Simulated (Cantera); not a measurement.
What does this Cantera script print?

```python
import numpy as np
import cantera as ct

gas_names = """
    Br Br2 H HBr H2 Si SiBr SiBr2 SiBr3 SiBr4 SiH SiHBr3 SiH2 SiH2Br2 SiH3 SiH3Br SiH4 Si2 Si3
""".split()
cond_names = """
    Br2(cr) Br2(L) Si(cr) Si(L)
""".split()


# ... load() reads the species with a 1 bar reference pressure and builds the phases ...
atoms = {
    'Si': {'Si': 1},
    'HBr': {'H': 1, 'Br': 1},
}
top_T = {}  # K; cautious upper limits of use, not melting points


# ... equilibrate(T, P, feed) seeds the gas with the atoms and calls Mixture.equilibrate('TP', solver="vcs", rtol=1e-11, max_steps=5000) ...
results = []
feed = {'Si': 1, 'HBr': 3.7}  # mol
P = 1000  # Pa
for T in [1300, 1325, 1350, 1375, 1400, 1425, 1450, 1475, 1500, 1525, 1550, 1575]:
    mix = equilibrate(T, P, feed)
    results.append((T, P, feed, dict(zip(mix.species_names, mix.species_moles))))

top = {s: max(r[3][s] / sum(r[3][g] for g in gas_names) for r in results) for s in gas_names}
cols = sorted((s for s in top if top[s] > 1e-05), key=lambda s: -top[s])[:8]
seen = [c for c in cond_names if any(r[3].get(c, 0) > 1e-12 for r in results)]
print("log10 of partial pressures in bar; condensed amounts in mol")
print(f"{'T/K':>10s}" + "".join(f"{s[:9]:>10s}" for s in cols + seen))
for T, P, feed, n in results:
    ng = sum(n[g] for g in gas_names)
    print(f"{T:10.4g}" + "".join(f"{np.log10(max(n[s] / ng * P / 1e5, 1e-99)):10.3f}" for s in cols)
          + "".join(f"{n.get(c, 0):10.4g}" for c in seen))
```

Result:

```
log10 of partial pressures in bar; condensed amounts in mol
       T/K       HBr        H2     SiBr2     SiBr4        Br     SiBr3    SiHBr3         H
      1300    -2.498    -2.413    -2.715    -3.094    -4.867    -3.714    -4.565    -7.163
      1325    -2.467    -2.437    -2.689    -3.188    -4.707    -3.724    -4.662    -7.005
      1350    -2.441    -2.458    -2.666    -3.292    -4.558    -3.741    -4.764    -6.852
      1375    -2.420    -2.478    -2.647    -3.405    -4.420    -3.766    -4.869    -6.704
      1400    -2.404    -2.494    -2.632    -3.527    -4.292    -3.797    -4.976    -6.560
      1425    -2.392    -2.508    -2.620    -3.656    -4.172    -3.835    -5.086    -6.420
      1450    -2.384    -2.519    -2.610    -3.791    -4.061    -3.877    -5.197    -6.284
      1475    -2.378    -2.528    -2.603    -3.931    -3.958    -3.924    -5.309    -6.151
      1500    -2.376    -2.533    -2.597    -4.075    -3.861    -3.974    -5.421    -6.021
      1525    -2.375    -2.538    -2.593    -4.220    -3.770    -4.027    -5.532    -5.895
      1550    -2.376    -2.540    -2.590    -4.367    -3.685    -4.081    -5.642    -5.772
      1575    -2.378    -2.541    -2.588    -4.514    -3.605    -4.136    -5.752    -5.652
```

Cantera equilibrium calculation (NASA polynomials, part measured and part estimated; ideal gas, pure solids and liquids). The tables' values for SiBr3, SiBr are old estimates; treat these amounts as uncertain.
